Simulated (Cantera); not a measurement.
Standard-state values (1 bar) from the NASA 1993 polynomials, evaluated with Cantera. Values are per mole of reaction as written; species without (g) are pure solids or liquids, kept so even where they would boil at 1 bar.

Problem. Between 300 and 1900 K, where is each reaction favourable under standard conditions?
- Cr2N + NO(g) + H2O(g) = 2 CrN + 2 OH(g)

Solution. 
- Cr2N + NO(g) + H2O(g) = 2 CrN + 2 OH(g): ΔG° is 127 kJ at 300 K and 139 kJ at 1900 K; it stays positive (K < 1). ΔH° is 122 kJ and ΔS° -9 J/K at 1900 K.
